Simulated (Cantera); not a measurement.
Cantera with NASA thermochemical tables; ideal gases at 1 bar, condensed phases pure. Values are per mole of reaction as written; species without (g) are pure solids or liquids, kept so even where they would boil at 1 bar. FeS: taken at fixed stoichiometry.

2 S + Fe = FeS2, with ΔH° = -171.6 kJ and ΔS° = -38.6 J/K at 300 K.

**Question.** How far is the shortcut ΔG° ≈ ΔH°(300 K) − T·ΔS°(300 K) from the full temperature-dependent value at 448, 498, 548, 598, 648 K?

**Answer.** 
```tsv
T (K)	shortcut (kJ)	full (kJ)	difference (kJ)	difference in log10 K	condensed phases
448	-154.3	-153.2	-1.1	0.12	S(l), Fe(α), FeS2(s)
498	-152.3	-150.3	-2.1	0.22	S(l), Fe(α), FeS2(s)
548	-150.4	-147.2	-3.2	0.31	S(l), Fe(α), FeS2(s)
598	-148.5	-143.9	-4.6	0.40	S(l), Fe(α), FeS2(s)
648	-146.6	-140.5	-6.1	0.49	S(l), Fe(α), FeS2(s)
```
The shortcut ignores heat capacities and the phase changes listed.
